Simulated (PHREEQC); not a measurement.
Solution (25 °C): 0.32 mol/kgw SrCl2, 0.23 mol/kgw Na2SO4 and 0.71 mol/kgw NaCl. Closed to the air; pH follows from the charge balance.

The numbers come from PHREEQC with the ion-association model, wateq4f.dat.

```csv
quantity,before,after
pH,7.06,7.06
ionic strength (mol/kgw),1.92,0.404
SO4-2 (mol/kgw),0.0859,0.0256
SrSO4 (mol/kgw),0.0758,0.0138
SI of Mirabilite (Na2SO4:10H2O),-1.24,-2.75
SI of Halite (NaCl),-1.76,-3.12
```

### Question
Which change was made?
A) 0.068 mol/kgw TMAH added
B) diluted 5-fold with water
C) temperature from 25 to 20 °C
D) Na2SO4 from 0.23 to 0.023 mol/kgw
E) diluted 2-fold with water

### Answer
B, diluted 5-fold with water

Precipitation was switched off in this run. The ionic strength passes 0.7 mol/kgw, the rough limit of the ion-association models, in before. Some of these states are supersaturated (in Celestite, for instance).
